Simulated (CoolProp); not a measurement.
The fluid at 298.15 K and 0.139 MPa is compressed adiabatically to 0.937 MPa with isentropic efficiency 0.85. The same conditions are run with several fluids, on thermodynamics alone (safety and materials aside).

Model: reference Helmholtz-energy equation of state of each fluid (dry air: Lemmon 2000; n-butane: Bücker 2006; R1132(E): Akasaka 2024; R1123: Akasaka 2020; R404A: Lemmon 2003), in CoolProp. Blends and air are pseudo-pure fits.

| fluid | work (kJ/kg) | final temperature (K) | final density (kg/m³) |
|---|---|---|---|
| dry air | 255 | 548.9 | 5.93 |
| n-butane | 94.7 | 362.2 | 21.7 |
| R1132(E) | 96.3 | ? | 18.9 |
| R1123 | ? | ? | ? |
| R404A | ? | ? | 32.2 |

### Question
Complete the blanks.

### Answer

- R1132(E), final temperature (K): 397.6
- R1123, work (kJ/kg): 73.9
- R1123, final temperature (K): 384.4
- R1123, final density (kg/m³): 25.2
- R404A, work (kJ/kg): 59.9
- R404A, final temperature (K): 369.7
